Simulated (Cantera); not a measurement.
Cantera run, input and output.

```python
import numpy as np
import cantera as ct

gas = ct.Solution("gri30.yaml")
gas.TPX = 1600, 620000, {'C2H4': 0.027, 'O2': 0.023, 'N2': 1}
inlet = ct.Reservoir(gas, clone=True)

reactor = ct.IdealGasConstPressureReactor(gas, energy="off", clone=False)
exhaust = ct.Reservoir(gas, clone=True)
tau = [0.5, 0.25, 0.12, 0.062, 0.031, 0.015, 0.0076][0]
for a, b in ((inlet, reactor), (reactor, exhaust)):
    ct.MassFlowController(a, b, mdot=lambda t: reactor.mass / tau)
net = ct.ReactorNet([reactor])
show = ['C2H4', 'O2', 'C2H', 'CO', 'CO2', 'HO2', 'NO2']

rows = []
print(f"{'tau/s':>10s}{'T/K':>9s}" + "".join(f"{s:>11s}" for s in show))
for tau in [0.5, 0.25, 0.12, 0.062, 0.031, 0.015, 0.0076]:
    net.initial_time = 0.0
    net.advance(30 * tau)
    before = gas.X
    net.advance(40 * tau)
    drift = np.max(np.abs(gas.X - before) / (gas.X + 1e-9))
    rows.append([gas.T, *gas[show].X, drift])
    print(f"{tau:10.3e}{gas.T:9.1f}" + "".join(f"{x:11.3e}" for x in gas[show].X))
```

Output:

```
     tau/s      T/K       C2H4         O2        C2H         CO        CO2        HO2        NO2
 5.000e-01   1600.0  2.234e-04  1.399e-04  9.360e-09  2.094e-02  4.160e-03  2.966e-08  2.016e-12
 2.500e-01   1600.0  2.663e-04  2.245e-04  1.239e-08  2.007e-02  4.195e-03  5.505e-08  4.285e-12
 1.200e-01   1600.0  3.359e-04  3.476e-04  1.709e-08  1.956e-02  4.085e-03  1.024e-07  8.460e-12
 6.200e-02   1600.0  4.260e-04  4.940e-04  2.319e-08  1.936e-02  3.894e-03  1.740e-07  1.450e-11
 3.100e-02   1600.0  5.577e-04  6.933e-04  3.226e-08  1.930e-02  3.629e-03  2.955e-07  2.432e-11
 1.500e-02   1600.0  7.508e-04  9.659e-04  4.578e-08  1.934e-02  3.309e-03  5.004e-07  4.047e-11
 7.600e-03   1600.0  1.002e-03  1.296e-03  6.360e-08  1.942e-02  2.997e-03  7.994e-07  6.396e-11
```

Detailed kinetics in Cantera: GRI-Mech 3.0 (53 species, 325 reactions). GRI-Mech 3.0 was tuned for natural gas; its chemistry of ethylene as a main component is partial and can be far from experiment. The temperature is held fixed by assumption; the heat of reaction is taken as removed at once.
